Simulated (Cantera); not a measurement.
Cantera with NASA thermochemical tables; ideal gases at 1 bar, condensed phases pure. Values are per mole of reaction as written; species without (g) are pure solids or liquids, kept so even where they would boil at 1 bar. VO: taken at fixed stoichiometry.

VO2(g) + 2 N(g) ⇌ VO + N2O(g), with ΔH° = -1062.9 kJ and ΔS° = -312.8 J/K at 300 K.

Q: How far is the shortcut ΔG° ≈ ΔH°(300 K) − T·ΔS°(300 K) from the full temperature-dependent value at 1298, 1498, 1698, 1898, 2098, 2298, 2498, 2698, 2898 K?

A: 
```csv
T (K),shortcut (kJ),full (kJ),difference (kJ),difference in log10 K,condensed phases
1298,-656.9,-663.0,6.1,-0.25,VO(s)
1498,-594.3,-603.7,9.4,-0.33,VO(s)
1698,-531.8,-545.3,13.5,-0.42,VO(s)
1898,-469.2,-487.6,18.4,-0.51,VO(s)
2098,-406.6,-431.6,24.9,-0.62,VO(l)
2298,-344.1,-380.5,36.4,-0.83,VO(l)
2498,-281.5,-329.8,48.3,-1.01,VO(l)
2698,-219.0,-279.6,60.6,-1.17,VO(l)
2898,-156.4,-229.7,73.3,-1.32,VO(l)
```
The shortcut ignores heat capacities and the phase changes listed.
